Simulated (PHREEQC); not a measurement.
## Acid mine or pickling water: speciation

Synthetic water in mg/kgw, 29 °C, pH 3.53, pe 10.5: Na 1880; K 222; Ca 238; Mg 81.6; Cl 521; S(6) as SO4 4530; Mn(2) 0.913; Ba 2.75.

Valence states are taken as typed.

All values are PHREEQC results (ion-association model, phreeqc.dat), not measurements.

The ionic strength is 0.135 mol/kgw and the specific conductance comes out as 9700 µS/cm. The density is 1.002 g/cm³, the total alkalinity comes out as -0.877 meq/kg and the charge-balance error comes out as -1.1 %.

```tsv
species	molality	activity	log γ
Na+	0.0769	0.0590	-0.115
SO4-2	0.0369	0.0123	-0.476
Cl-	0.0147	0.0109	-0.129
K+	0.00521	0.00386	-0.131
NaSO4-	0.00486	0.00374	-0.114
Ca+2	0.00333	0.00119	-0.448
CaSO4	0.00260	0.00268	0.014
MgSO4	0.00180	0.00186	0.014
Mg+2	0.00155	0.000582	-0.426
HSO4-	0.000506	0.000387	-0.117
```

No solid was allowed to form. Saturation is exceeded, for instance for Barite; the values hold only as long as no solid forms. Complexes and solids missing from the database can't appear.
